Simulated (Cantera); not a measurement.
Feed: 1 mol C2H4, 0.013 mol O2, 12 mol N2, equilibrated at 2948 K and 1.28 Torr.

Method: chemical equilibrium by Gibbs-energy minimisation in Cantera with the NASA 1993 tables (ideal gas, pure condensed phases). The numbers say what is thermodynamically allowed, not how fast it happens.

```csv
species,before,after
N2,0.700,0.776
H,0.222,0.157
H2,0.00465,0.0433
C,0.0105,0.000192
C3,0.0207,0.000627
CN,0.0285,0.00331
HCN,0.00608,0.0147
C4,3.52e-5,4.74e-7
C2,0.00357,5.83e-5
C5,0.000110,2.31e-6
CNC,3.40e-5,1.41e-6
N,0.000201,9.83e-6
CH,1.45e-5,1.77e-6
"C(graphite), mol",0,1.61
```
Gas species are given as mole fractions.

Q: Which change was made?
A. N2 from 12 to 6.6 mol
B. temperature from 2948 K to 2550 K
C. pressure from 1.28 Torr to 10.0 Torr
D. temperature from 2948 K to 2200 K

A: B, temperature from 2948 K to 2550 K
